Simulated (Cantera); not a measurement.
Reactions in the system Cl-Fe-H

Cantera with NASA thermochemical tables; ideal gases at 1 bar, condensed phases pure. Values are per mole of reaction as written; species without (g) are pure solids or liquids, kept so even where they would boil at 1 bar.

H(g) + FeCl₃ = HCl(g) + FeCl₂

```csv
T (K),ΔH° (kJ),ΔS° (J/K),ΔG° (kJ),log10 K,condensed phases
300,-252.8,47.7,-267.1,46.50,"FeCl₃(s), FeCl₂(s)"
650,-305.2,-45.9,-275.3,22.13,"FeCl₃(l), FeCl₂(s)"
725,-308.2,-50.3,-271.7,19.58,"FeCl₃(l), FeCl₂(s)"
800,-311.2,-54.2,-267.8,17.49,"FeCl₃(l), FeCl₂(s)"
875,-314.0,-57.6,-263.6,15.74,"FeCl₃(l), FeCl₂(s)"
950,-316.8,-60.7,-259.2,14.25,"FeCl₃(l), FeCl₂(s)"
1025,-275.4,-17.0,-258.0,13.15,"FeCl₃(l), FeCl₂(l)"
1100,-276.9,-18.4,-256.6,12.19,"FeCl₃(l), FeCl₂(l)"
```
